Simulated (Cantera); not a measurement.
A perfectly stirred reactor is fed with C2H4 : O2 : N2 = 1 : 3.61 : 13.6 (molar parts), equivalence ratio 0.83, at 7.10 bar; it is adiabatic with a 325 K inlet, and is followed from long to short residence time, starting on the burning branch (τ in s: 0.48, 0.18, 0.071, 0.027, 0.01, 0.0039, 0.0015, 0.00057, 0.00022, 8.4e-05, 3.2e-05).

Model: GRI-Mech 3.0 (53 species, 325 reactions), integrated in Cantera. GRI-Mech 3.0 was tuned for natural gas; its chemistry of ethylene as a main component is partial and can be far from experiment.

What does this change do: O2 3.61 to 5.4 parts?


```tsv
quantity	before	after
blow-out, bracketed by the residence times tried	burning at 32.0 µs, the shortest tried	burning at 32.0 µs, the shortest tried
x(C2H4) at τ = 0.480 s	8.62e-8	1.21e-7
x(O2) at τ = 0.480 s	0.0317	0.117
x(NO2) at τ = 0.480 s	5.43e-6	1.19e-5
x(CH4) at τ = 0.480 s	3.13e-9	2.30e-9
x(C2H6) at τ = 0.480 s	<1e-12	<1e-12
x(C2H4) at τ = 3.90 ms	7.81e-6	1.05e-5
x(O2) at τ = 3.90 ms	0.0343	0.120
x(NO2) at τ = 3.90 ms	7.97e-7	5.90e-7
x(CH4) at τ = 3.90 ms	2.41e-7	1.84e-7
x(C2H6) at τ = 3.90 ms	6.54e-12	6.60e-12
```

What does this change do: inlet temperature 325 to 775 K?


```tsv
quantity	before	after
blow-out, bracketed by the residence times tried	burning at 32.0 µs, the shortest tried	burning at 32.0 µs, the shortest tried
x(C2H4) at τ = 0.480 s	8.62e-8	2.25e-8
x(O2) at τ = 0.480 s	0.0317	0.0319
x(NO2) at τ = 0.480 s	5.43e-6	8.00e-6
x(CH4) at τ = 0.480 s	3.13e-9	7.22e-10
x(C2H6) at τ = 0.480 s	<1e-12	<1e-12
x(C2H4) at τ = 3.90 ms	7.81e-6	2.53e-6
x(O2) at τ = 3.90 ms	0.0343	0.0344
x(NO2) at τ = 3.90 ms	7.97e-7	4.18e-6
x(CH4) at τ = 3.90 ms	2.41e-7	7.80e-8
x(C2H6) at τ = 3.90 ms	6.54e-12	1.08e-12
```

What does this change do: N2 13.6 to 11 parts?


```json
[
 {"quantity": "blow-out, bracketed by the residence times tried", "before": "burning at 32.0 µs, the shortest tried", "after": "burning at 32.0 µs, the shortest tried"},
 {"quantity": "x(C2H4) at τ = 0.480 s", "before": "8.62e-8", "after": "3.33e-8"},
 {"quantity": "x(O2) at τ = 0.480 s", "before": "0.0317", "after": "0.0369"},
 {"quantity": "x(NO2) at τ = 0.480 s", "before": "5.43e-6", "after": "8.50e-6"},
 {"quantity": "x(CH4) at τ = 0.480 s", "before": "3.13e-9", "after": "1.14e-9"},
 {"quantity": "x(C2H6) at τ = 0.480 s", "before": "<1e-12", "after": "<1e-12"},
 {"quantity": "x(C2H4) at τ = 3.90 ms", "before": "7.81e-6", "after": "3.67e-6"},
 {"quantity": "x(O2) at τ = 3.90 ms", "before": "0.0343", "after": "0.0400"},
 {"quantity": "x(NO2) at τ = 3.90 ms", "before": "7.97e-7", "after": "3.19e-6"},
 {"quantity": "x(CH4) at τ = 3.90 ms", "before": "2.41e-7", "after": "1.19e-7"},
 {"quantity": "x(C2H6) at τ = 3.90 ms", "before": "6.54e-12", "after": "1.80e-12"}
]
```
